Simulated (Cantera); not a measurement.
A closed system holds: 1 mol Si, 0.16 mol NH3, 3.1 mol CO, held at 1775 K and 23.0 Pa.

Cantera equilibrium calculation (NASA polynomials, part measured and part estimated; ideal gas, pure solids and liquids). Candidate condensed phases: C, C6H6, C7H8, C8H18, H2O, Si, SiC, SiO2, Si2N2O, Si3N4; 151 gas species. Rates play no part.

Base state: CO 0.758, SiO 0.145, H2 0.0674, N2 0.0233, H 0.00496, Si 0.00125, HCN 3.53e-5, Si2C 1.16e-5 (mole fractions); condensed: SiC(s).

Q: What changes in the equilibrium state with this change: Si replaced by Pb?

A: 
| species | before | after |
|---|---|---|
| CO | 0.758 | 0.700 |
| Pb | 0 | 0.226 |
| H2 | 0.0674 | 0.0520 |
| SiO | 0.145 | 0 |
| N2 | 0.0233 | 0.0181 |
| Si | 0.00125 | 0 |
| Si2C | 1.16e-5 | 0 |
| HCN | 3.53e-5 | 1.42e-6 |
| SiC(s), mol | 0.498 | 0 |
Further candidate phases: Pb, PbO, PbO2, Pb3O4.

Q: What changes in the equilibrium state with this change: pressure from 23.0 Pa to 8.10 mbar?

A: 
```
species       before     after
-----------  -------  --------
CO             0.758     0.760
SiO            0.145     0.146
H2            0.0674    0.0697
H            0.00496  0.000849
N2            0.0233    0.0234
Si           0.00125   3.55e-5
Si2C         1.16e-5   3.29e-7
SiC(s), mol    0.498     0.500
```
